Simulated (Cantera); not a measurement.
**Thermodynamics of metals in furnace atmospheres, feed Cu + NH₃ + CO**

Charge: 1 mol Cu, 0.8 mol NH₃, 1.5 mol CO, at 3.70 mbar.

Equilibrium computed with Cantera from the NASA thermochemical tables; the gas is ideal and each condensed phase is pure. Candidate condensed phases: C, C₆H₆, C₇H₈, C₈H₁₈, Cu, CuO, Cu(OH)₂, Cu₂O, H₂O; 139 gas species. Equilibrium is a limit: real reactors are often held back by kinetics, nucleation or transport.

| T (K) | x CO | x H₂ | x N₂ | x CO₂ | x H₂O | n C(graphite) | n Cu(s) |
|---|---|---|---|---|---|---|---|
| 1050 | 0.484 | 0.387 | 0.129 | 0.000185 | 0.000126 | 0.000857 | 1.00 |
| 1075 | 0.484 | 0.387 | 0.129 | 0.000118 | 8.75e-5 | 0.000547 | 1.00 |
| 1100 | 0.484 | 0.387 | 0.129 | 7.64e-5 | 6.20e-5 | 0.000352 | 1.00 |
| 1125 | 0.484 | 0.387 | 0.129 | 5.06e-5 | 4.46e-5 | 0.000224 | 1.000 |
| 1150 | 0.484 | 0.387 | 0.129 | 3.42e-5 | 3.25e-5 | 0 | 1.000 |
| 1175 | 0.484 | 0.387 | 0.129 | 2.35e-5 | 2.40e-5 | 0 | 1.000 |
| 1200 | 0.484 | 0.387 | 0.129 | 1.64e-5 | 1.80e-5 | 0 | 1.000 |
| 1225 | 0.484 | 0.387 | 0.129 | 1.25e-5 | 1.47e-5 | 0 | 1.000 |
| 1250 | 0.484 | 0.387 | 0.129 | 1.13e-5 | 1.42e-5 | 0 | 1.000 |
| 1275 | 0.484 | 0.387 | 0.129 | 1.05e-5 | 1.39e-5 | 0 | 1.000 |
x: gas mole fraction; n: condensed amount in mol.

From 1050 K to 1125 K the condensed part is C(graphite) + Cu(s). From 1150 K to 1275 K the condensed part is Cu(s). The main Cu-bearing gas is Cu throughout.
